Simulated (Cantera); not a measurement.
An isothermal, constant-pressure homogeneous reactor starts with 1.35 % CH2O, 2.22 % O2, 96.4 % N2, equivalence ratio 0.61, at 1300 K and 5.00 bar.

Cantera simulation using GRI-Mech 3.0 (53 species, 325 reactions); the numbers are that mechanism's predictions, not measurements.

One state of this run: x CH2O = <1e-12; x O2 = 0.00868; x HO2 = 1.89e-9; x H2O2 = 1.55e-10; x CH3 = <1e-12; x NO = 4.63e-7. x: mole fraction; the columns are a selection and need not sum to one.

Q: Which value of t (s) does it belong to?
A) 0.247
B) 1.05
C) 0.00324
D) 0.0137

A: B, 1.05
